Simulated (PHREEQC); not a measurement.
PHREEQC input (ion-association model, wateq4f.dat):

```
SOLUTION_MASTER_SPECIES
  Tma  Tma+  0  Tma  74.145  # tetramethylammonium, taken as a free cation
SOLUTION_SPECIES
  Tma+ = Tma+
    -log_k 0
    -gamma 4.0 0
SOLUTION 1
  temp 25
  units mol/kgw
  pH 7 charge
  F 0.61058
  Tma 0.00058
  Si 0.096
  N(-3) 0.192
  Cl 6.8e-05
END
```

Output:

```
Initial solution 1.

-----------------------------Solution composition------------------------------

	Elements           Molality       Moles

	Cl                6.800e-05   6.800e-05
	F                 6.106e-01   6.106e-01
	N(-3)             1.920e-01   1.920e-01
	Si                9.600e-02   9.600e-02
	Tma               5.800e-04   5.800e-04

----------------------------Description of solution----------------------------

                                       pH  =   2.345      Charge balance
                                       pe  =   4.000
                        Activity of water  =   0.994
                 Ionic strength (mol/kgw)  =   2.943e-01
                       Mass of water (kg)  =   1.000e+00
                 Total alkalinity (eq/kg)  =  -4.181e-01
                       Temperature (°C)  =  25.00
                  Electrical balance (eq)  =   2.355e-12
 Percent error, 100*(Cat-|An|)/(Cat+|An|)  =   0.00
                               Iterations  =   8
                                  Total H  = 1.118145e+02
                                  Total O  = 5.550622e+01

----------------------------Distribution of species----------------------------

                                               Log       Log       Log    mole V
   Species          Molality    Activity  Molality  Activity     Gamma  cm³/mol

   H+              5.769e-03   4.516e-03    -2.239    -2.345    -0.106      0.00
   OH-             3.263e-12   2.204e-12   -11.486   -11.657    -0.170     (0)
   H2O             5.551e+01   9.944e-01     1.744    -0.002     0.000     18.07
Cl            6.800e-05
   Cl-             6.800e-05   4.640e-05    -4.167    -4.333    -0.166     (0)
F             6.106e-01
   SiF6-2          9.600e-02   2.495e-02    -1.018    -1.603    -0.585     (0)
   HF              2.441e-02   2.612e-02    -1.613    -1.583     0.029     (0)
   F-              5.708e-03   3.856e-03    -2.243    -2.414    -0.170     (0)
   H2F2            1.661e-03   1.778e-03    -2.780    -2.750     0.029     (0)
   HF2-            5.720e-04   3.864e-04    -3.243    -3.413    -0.170     (0)
H(0)          2.699e-16
   H2              1.349e-16   1.444e-16   -15.870   -15.840     0.029     (0)
N(-3)         1.920e-01
   NH4+            1.920e-01   1.409e-01    -0.717    -0.851    -0.134     (0)
   NH3             1.778e-08   1.778e-08    -7.750    -7.750     0.000     (0)
O(0)          0.000e+00
   O2              0.000e+00   0.000e+00   -60.733   -60.704     0.029     (0)
Si            9.600e-02
   SiF6-2          9.600e-02   2.495e-02    -1.018    -1.603    -0.585     (0)
   H4SiO4          1.102e-08   1.179e-08    -7.958    -7.929     0.029     (0)
   H3SiO4-         5.583e-16   3.849e-16   -15.253   -15.415    -0.162     (0)
   H2SiO4-2        2.124e-26   5.796e-27   -25.673   -26.237    -0.564     (0)
Tma           5.800e-04
   Tma+            5.800e-04   3.998e-04    -3.237    -3.398    -0.162     (0)

------------------------------Saturation indices-------------------------------

  Phase               SI** log IAP   log K(298 K,   1 atm)

  Chalcedony       -4.37     -7.92   -3.55  SiO2
  Cristobalite     -4.34     -7.92   -3.59  SiO2
  H2(g)           -12.69    -15.84   -3.15  H2
  H2O(g)           -1.51     -0.00    1.51  H2O
  NH3(g)           -9.52     -7.75    1.77  NH3
  O2(g)           -57.81    -60.70   -2.89  O2
  Quartz           -3.94     -7.92   -3.98  SiO2
  Silicagel        -4.91     -7.92   -3.02  SiO2
  SiO2(a)          -5.21     -7.92   -2.71  SiO2

**For a gas, SI = log10(fugacity). Fugacity = pressure * phi / 1 atm.
  For ideal gases, phi = 1.
```

No solid was allowed to form. Complexes and solids missing from the database can't appear. (CH3)4N+ isn't in the database: it is added as a free cation with an ion size of 4 Å. SiF6-2 is the database's only silicon fluoride. Rows of some solids may be left out of the saturation table. The pe isn't typed and stays at its default of 4, so the indices of metals, sulfur and redox gases mean little.
